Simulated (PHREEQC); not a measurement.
PHREEQC input (Pitzer model, pitzer.dat):

```
SOLUTION 1
  temp 20
  units mol/kgw
  pH 7 charge
  S(6) 0.302
  Na 0.49
  Mg 0.057
  Br 0.44
  K 0.44
END
```

Output:

```
Initial solution 1.

-----------------------------Solution composition------------------------------

	Elements           Molality       Moles

	Br                4.400e-01   4.400e-01
	K                 4.400e-01   4.400e-01
	Mg                5.700e-02   5.700e-02
	Na                4.900e-01   4.900e-01
	S(6)              3.020e-01   3.020e-01

----------------------------Description of solution----------------------------

                                       pH  =   7.088      Charge balance
                                       pe  =   4.000
    Specific Conductance (µS/cm,  20°C)  = 63769
                        Density (g/cm³)  =   1.07057
                               Volume (L)  =   1.02191
                        Activity of water  =   0.976
                 Ionic strength (mol/kgw)  =   1.403e+00
                       Mass of water (kg)  =   1.000e+00
                 Total alkalinity (eq/kg)  =   8.129e-16
                       Temperature (°C)  =  20.00
                  Electrical balance (eq)  =  -4.107e-11
 Percent error, 100*(Cat-|An|)/(Cat+|An|)  =  -0.00
                               Iterations  =  10
                         Gamma iterations  =   4
                      Osmotic coefficient  =   0.78997
                         Density of water  =   0.99820
                                  Total H  = 1.110124e+02
                                  Total O  = 5.671422e+01

----------------------------Distribution of species----------------------------

                                                    MacInnes  MacInnes
                                MacInnes       Log       Log       Log    mole V
   Species          Molality    Activity  Molality  Activity     Gamma  cm³/mol

   OH-             1.509e-07   8.188e-08    -6.821    -7.087    -0.266     -1.76
   H+              1.302e-07   8.157e-08    -6.885    -7.088    -0.203      0.00
   H2O             5.551e+01   9.757e-01     1.744    -0.011     0.000     18.05
Br            4.400e-01
   Br-             4.400e-01   2.632e-01    -0.357    -0.580    -0.223     25.26
K             4.400e-01
   K+              4.400e-01   2.366e-01    -0.357    -0.626    -0.269      9.90
Mg            5.700e-02
   Mg+2            5.700e-02   8.080e-03    -1.244    -2.093    -0.848    -19.82
   MgOH+           2.184e-07   9.625e-08    -6.661    -7.017    -0.356     (0)
Na            4.900e-01
   Na+             4.900e-01   2.870e-01    -0.310    -0.542    -0.232     -0.32
S(6)          3.020e-01
   SO4-2           3.020e-01   1.951e-02    -0.520    -1.710    -1.190     19.61
   HSO4-           2.391e-07   1.321e-07    -6.621    -6.879    -0.258     40.85

------------------------------Saturation indices-------------------------------

  Phase               SI** log IAP   log K(293 K,   1 atm)

  Arcanite         -1.01     -2.96   -1.95  K2SO4
  Brucite          -5.33    -16.27  -10.94  Mg(OH)2
  Epsomite         -1.99     -3.88   -1.89  MgSO4:7H2O
  Glaserite        -1.96     -5.84   -3.88  NaK3(SO4)2
  H2O(g)           -1.64     -0.01    1.63  H2O
  Hexahydrite      -2.31     -3.87   -1.55  MgSO4:6H2O
  Kieserite        -3.63     -3.81   -0.18  MgSO4:H2O
  Leonhardite      -2.96     -3.85   -0.89  MgSO4:4H2O
  Leonite          -2.83     -6.81   -3.98  K2Mg(SO4)2:4H2O
  Mirabilite       -1.44     -2.90   -1.46  Na2SO4:10H2O
  Misenite        -48.70    -59.51  -10.81  K8H6(SO4)7
  Pentahydrite     -2.57     -3.86   -1.28  MgSO4:5H2O
  Schoenite        -2.50     -6.83   -4.33  K2Mg(SO4)2:6H2O
  Thenardite       -2.52     -2.79   -0.28  Na2SO4

**For a gas, SI = log10(fugacity). Fugacity = pressure * phi / 1 atm.
  For ideal gases, phi = 1.
```

Precipitation was switched off in this run. Rows of some solids may be left out of the saturation table. The pe isn't typed and stays at its default of 4, so the indices of metals, sulfur and redox gases mean little.
